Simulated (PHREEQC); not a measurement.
PHREEQC input (ion-association model, wateq4f.dat):

```
SOLUTION 1
  temp 50
  units mg/L
  pH 4.16
  pe 8.4
  Na 254
  K 130
  Ca 196
  Mg 53.3
  Cl 134
  S(6) 1210 as SO4
  B 0.925
  Zn 47.9
  Ni 0.167
  Mn(2) 9.6
  Li 0.267
  Al 0.147
END
```

Output (species under 1e-12 mol/kgw left out):

```
Initial solution 1.

-----------------------------Solution composition------------------------------

	Elements           Molality       Moles

	Al                5.459e-06   5.459e-06
	B                 8.574e-05   8.574e-05
	Ca                4.900e-03   4.900e-03
	Cl                3.787e-03   3.787e-03
	K                 3.331e-03   3.331e-03
	Li                3.856e-05   3.856e-05
	Mg                2.197e-03   2.197e-03
	Mn(2)             1.751e-04   1.751e-04
	Na                1.107e-02   1.107e-02
	Ni                2.850e-06   2.850e-06
	S(6)              1.262e-02   1.262e-02
	Zn                7.342e-04   7.342e-04

----------------------------Description of solution----------------------------

                                       pH  =   4.160
                                       pe  =   8.400
                        Activity of water  =   0.999
                 Ionic strength (mol/kgw)  =   3.701e-02
                       Mass of water (kg)  =   1.000e+00
                 Total alkalinity (eq/kg)  =  -1.453e-04
                       Temperature (°C)  =  50.00
                  Electrical balance (eq)  =   1.591e-03
 Percent error, 100*(Cat-|An|)/(Cat+|An|)  =   3.44
                               Iterations  =   7
                                  Total H  = 1.110128e+02
                                  Total O  = 5.555696e+01

----------------------------Distribution of species----------------------------

                                               Log       Log       Log    mole V
   Species          Molality    Activity  Molality  Activity     Gamma  cm³/mol

   H+              8.040e-05   6.918e-05    -4.095    -4.160    -0.065      0.00
   OH-             9.304e-10   7.667e-10    -9.031    -9.115    -0.084     (0)
   H2O             5.551e+01   9.994e-01     1.744    -0.000     0.000     18.23
Al            5.459e-06
   AlSO4+          3.861e-06   3.213e-06    -5.413    -5.493    -0.080     (0)
   Al+3            6.653e-07   1.721e-07    -6.177    -6.764    -0.587     (0)
   Al(SO4)2-       5.950e-07   4.951e-07    -6.225    -6.305    -0.080     (0)
   AlOH+2          2.342e-07   1.158e-07    -6.630    -6.936    -0.306     (0)
   Al(OH)2+        1.027e-07   8.610e-08    -6.989    -7.065    -0.076     (0)
   Al(OH)3         8.553e-10   8.626e-10    -9.068    -9.064     0.004     (0)
   AlHSO4+2        5.552e-11   2.649e-11   -10.256   -10.577    -0.321     (0)
   Al(OH)4-        4.652e-11   3.871e-11   -10.332   -10.412    -0.080     (0)
B             8.574e-05
   H3BO3           8.574e-05   8.648e-05    -4.067    -4.063     0.004     (0)
   H2BO3-          1.344e-09   1.096e-09    -8.872    -8.960    -0.089     (0)
Ca            4.900e-03
   Ca+2            3.199e-03   1.583e-03    -2.495    -2.801    -0.306     (0)
   CaSO4           1.700e-03   1.715e-03    -2.769    -2.766     0.004     (0)
   CaHSO4+         1.222e-06   1.016e-06    -5.913    -5.993    -0.080     (0)
   CaOH+           4.503e-12   3.794e-12   -11.347   -11.421    -0.074     (0)
Cl            3.787e-03
   Cl-             3.780e-03   3.119e-03    -2.422    -2.506    -0.083     (0)
   ZnCl+           6.232e-06   5.161e-06    -5.205    -5.287    -0.082     (0)
   MnCl+           8.329e-07   6.961e-07    -6.079    -6.157    -0.078     (0)
   ZnCl2           1.834e-08   1.850e-08    -7.737    -7.733     0.004     (0)
   NiCl+           8.564e-09   7.118e-09    -8.067    -8.148    -0.080     (0)
   MnCl2           9.398e-10   9.478e-10    -9.027    -9.023     0.004     (0)
   ZnOHCl          3.289e-10   3.317e-10    -9.483    -9.479     0.004     (0)
   ZnCl3-          8.977e-11   7.435e-11   -10.047   -10.129    -0.082     (0)
   NiCl2           7.993e-11   8.061e-11   -10.097   -10.094     0.004     (0)
K             3.331e-03
   K+              3.187e-03   2.630e-03    -2.497    -2.580    -0.083     (0)
   KSO4-           1.443e-04   1.210e-04    -3.841    -3.917    -0.076     (0)
Li            3.856e-05
   Li+             3.783e-05   3.188e-05    -4.422    -4.496    -0.074     (0)
   LiSO4-          7.289e-07   6.092e-07    -6.137    -6.215    -0.078     (0)
Mg            2.197e-03
   Mg+2            1.138e-03   5.744e-04    -2.944    -3.241    -0.297     (0)
   MgSO4           1.059e-03   1.068e-03    -2.975    -2.971     0.004     (0)
   MgOH+           2.859e-10   2.419e-10    -9.544    -9.616    -0.073     (0)
Mn(2)         1.751e-04
   Mn+2            1.086e-04   5.478e-05    -3.964    -4.261    -0.297     (0)
   MnSO4           6.566e-05   6.622e-05    -4.183    -4.179     0.004     (0)
   MnCl+           8.329e-07   6.961e-07    -6.079    -6.157    -0.078     (0)
   MnCl2           9.398e-10   9.478e-10    -9.027    -9.023     0.004     (0)
   MnOH+           1.595e-10   1.333e-10    -9.797    -9.875    -0.078     (0)
Na            1.107e-02
   Na+             1.080e-02   9.000e-03    -1.967    -2.046    -0.079     (0)
   NaSO4-          2.726e-04   2.286e-04    -3.565    -3.641    -0.076     (0)
Ni            2.850e-06
   Ni+2            1.904e-06   9.085e-07    -5.720    -6.042    -0.321     (0)
   NiSO4           9.377e-07   9.458e-07    -6.028    -6.024     0.004     (0)
   NiCl+           8.564e-09   7.118e-09    -8.067    -8.148    -0.080     (0)
   Ni(SO4)2-2      3.821e-10   1.823e-10    -9.418    -9.739    -0.321     (0)
   NiCl2           7.993e-11   8.061e-11   -10.097   -10.094     0.004     (0)
   NiOH+           1.103e-11   9.169e-12   -10.957   -11.038    -0.080     (0)
S(6)          1.262e-02
   SO4-2           9.003e-03   4.378e-03    -2.046    -2.359    -0.313     (0)
   CaSO4           1.700e-03   1.715e-03    -2.769    -2.766     0.004     (0)
   MgSO4           1.059e-03   1.068e-03    -2.975    -2.971     0.004     (0)
   NaSO4-          2.726e-04   2.286e-04    -3.565    -3.641    -0.076     (0)
   ZnSO4           2.702e-04   2.725e-04    -3.568    -3.565     0.004     (0)
   KSO4-           1.443e-04   1.210e-04    -3.841    -3.917    -0.076     (0)
   MnSO4           6.566e-05   6.622e-05    -4.183    -4.179     0.004     (0)
   HSO4-           6.416e-05   5.339e-05    -4.193    -4.273    -0.080     (0)
   Zn(SO4)2-2      1.701e-05   8.120e-06    -4.769    -5.090    -0.321     (0)
   AlSO4+          3.861e-06   3.213e-06    -5.413    -5.493    -0.080     (0)
   CaHSO4+         1.222e-06   1.016e-06    -5.913    -5.993    -0.080     (0)
   NiSO4           9.377e-07   9.458e-07    -6.028    -6.024     0.004     (0)
   LiSO4-          7.289e-07   6.092e-07    -6.137    -6.215    -0.078     (0)
   Al(SO4)2-       5.950e-07   4.951e-07    -6.225    -6.305    -0.080     (0)
   Ni(SO4)2-2      3.821e-10   1.823e-10    -9.418    -9.739    -0.321     (0)
   AlHSO4+2        5.552e-11   2.649e-11   -10.256   -10.577    -0.321     (0)
Zn            7.342e-04
   Zn+2            4.408e-04   2.223e-04    -3.356    -3.653    -0.297     (0)
   ZnSO4           2.702e-04   2.725e-04    -3.568    -3.565     0.004     (0)
   Zn(SO4)2-2      1.701e-05   8.120e-06    -4.769    -5.090    -0.321     (0)
   ZnCl+           6.232e-06   5.161e-06    -5.205    -5.287    -0.082     (0)
   ZnOH+           2.437e-08   2.026e-08    -7.613    -7.693    -0.080     (0)
   ZnCl2           1.834e-08   1.850e-08    -7.737    -7.733     0.004     (0)
   ZnOHCl          3.289e-10   3.317e-10    -9.483    -9.479     0.004     (0)
   ZnCl3-          8.977e-11   7.435e-11   -10.047   -10.129    -0.082     (0)

------------------------------Saturation indices-------------------------------

  Phase               SI** log IAP   log K(323 K,   1 atm)

  Al(OH)3(a)       -3.58      5.71    9.30  Al(OH)3
  AlumK            -9.30    -14.06   -4.76  KAl(SO4)2:12H2O
  Alunite           1.62     -2.63   -4.25  KAl3(SO4)2(OH)6
  Basaluminite    -10.52     12.18   22.70  Al4(OH)10SO4
  Bianchite        -4.24     -6.01   -1.77  ZnSO4:6H2O
  Birnessite      -14.42     29.18   43.60  MnO2
  Boehmite         -1.27      5.72    6.99  AlOOH
  Brucite         -10.22      5.08   15.30  Mg(OH)2
  Bunsenite        -8.82      2.28   11.09  NiO
  Diaspore          0.24      5.72    5.48  AlOOH
  Epsomite         -3.62     -5.60   -1.98  MgSO4:7H2O
  Gibbsite         -1.10      5.71    6.82  Al(OH)3
  Goslarite        -4.24     -6.01   -1.77  ZnSO4:7H2O
  Gypsum           -0.54     -5.16   -4.62  CaSO4:2H2O
  H2(g)           -25.12    -28.37   -3.25  H2
  H2O(g)           -0.91     -0.00    0.91  H2O
  Halite           -6.19     -4.55    1.63  NaCl
  Hausmannite     -18.03     37.29   55.32  Mn3O4
  Jurbanite        -1.73     -4.96   -3.23  AlOHSO4
  Manganite        -8.72     16.62   25.34  MnOOH
  Mirabilite       -6.42     -6.45   -0.04  Na2SO4:10H2O
  MnCl2:4H2O      -12.97     -9.27    3.70  MnCl2:4H2O
  MnSO4            -8.41     -6.62    1.79  MnSO4
  Morenosite       -6.21     -8.40   -2.19  NiSO4:7H2O
  Ni(OH)2         -10.25      2.28   12.53  Ni(OH)2
  Ni4(OH)6SO4     -33.57     -1.57   32.00  Ni4(OH)6SO4
  Nsutite         -13.39     29.18   42.56  MnO2
  O2(g)           -25.17    -28.20   -3.03  O2
  Portlandite     -15.52      5.52   21.04  Ca(OH)2
  Pyrochroite     -11.14      4.06   15.20  Mn(OH)2
  Pyrolusite       -8.51     29.18   37.69  MnO2
  Retgersite       -6.42     -8.40   -1.98  NiSO4:6H2O
  Thenardite       -6.24     -6.45   -0.21  Na2SO4
  Zincite(c)       -5.23      4.67    9.90  ZnO
  Zincosite        -7.93     -6.01    1.92  ZnSO4
  Zn(OH)2-a        -7.78      4.67   12.45  Zn(OH)2
  Zn(OH)2-b        -7.08      4.67   11.75  Zn(OH)2
  Zn(OH)2-c        -7.53      4.67   12.20  Zn(OH)2
  Zn(OH)2-e        -6.83      4.67   11.50  Zn(OH)2
  Zn(OH)2-g        -7.04      4.67   11.71  Zn(OH)2
  Zn2(OH)2SO4      -8.85     -1.35    7.50  Zn2(OH)2SO4
  Zn2(OH)3Cl      -12.53      2.67   15.20  Zn2(OH)3Cl
  Zn3O(SO4)2      -22.86     -7.36   15.50  ZnO:2ZnSO4
  Zn4(OH)6SO4     -20.41      7.99   28.40  Zn4(OH)6SO4
  Zn5(OH)8Cl2     -28.50     10.00   38.50  Zn5(OH)8Cl2
  ZnCl2           -14.70     -8.66    6.04  ZnCl2
  ZnMetal         -44.12    -20.45   23.67  Zn
  ZnO(a)           -6.64      4.67   11.31  ZnO
  ZnSO4:H2O        -4.84     -6.01   -1.17  ZnSO4:H2O

**For a gas, SI = log10(fugacity). Fugacity = pressure * phi / 1 atm.
  For ideal gases, phi = 1.
```

No solid was allowed to form. Constants without temperature data keep their 25 °C values here. Rows of some solids may be left out of the saturation table. Solids whose constants lack an enthalpy keep their 25 °C log K in the table.
